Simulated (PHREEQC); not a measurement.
Model water analysis in mg/kgw, 25 °C, pH 2.49, pe 9.7:

| constituent | mg/kgw |
|---|---|
| Na | 26.8 |
| K | 7.4 |
| Ca | 141 |
| Mg | 42 |
| Cl | 39.2 |
| S(6) as SO4 | 1120 |
| N(5) as NO3 | 0.127 |
| Ba | 0.464 |
| Zn | 20.6 |
| Sr | 2.66 |
| Al | 0.0454 |

Valence states are taken as typed.

Computed with PHREEQC (ion-association model, wateq4f.dat).

The ionic strength comes out as 0.0275 mol/kgw. What activity coefficients do HSO4-, NaSO4-, Sr+2, KSO4-, Ba+2 get?

HSO4- 0.86, NaSO4- 0.86, Sr+2 0.55, KSO4- 0.86, Ba+2 0.54.

This is a speciation only: nothing precipitates in the calculation. The solution is supersaturated, for example in Barite, so a real one may precipitate; this is no full list.
